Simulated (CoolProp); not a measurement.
R1234yf at 293.15 K and 0.279 MPa is throttled through a valve to 0.0696 MPa with no heat exchange. Each further row changes one setting.

Computed with CoolProp (reference Helmholtz-energy equation of state, Lemmon 2022).

```tsv
case	temperature change (K)	final density (kg/m³)
as stated	(withheld)	(withheld)
outlet pressure 0.0209 MPa	(withheld)	(withheld)
outlet pressure 0.0905 MPa	(withheld)	(withheld)
```

Task: Some entries are withheld; supply them.

Result: 
- as stated, temperature change (K): -4.3
- as stated, final density (kg/m³): 3.36
- outlet pressure 0.0209 MPa, temperature change (K): -5.2
- outlet pressure 0.0209 MPa, final density (kg/m³): 1.00
- outlet pressure 0.0905 MPa, temperature change (K): -3.8
- outlet pressure 0.0905 MPa, final density (kg/m³): 4.39
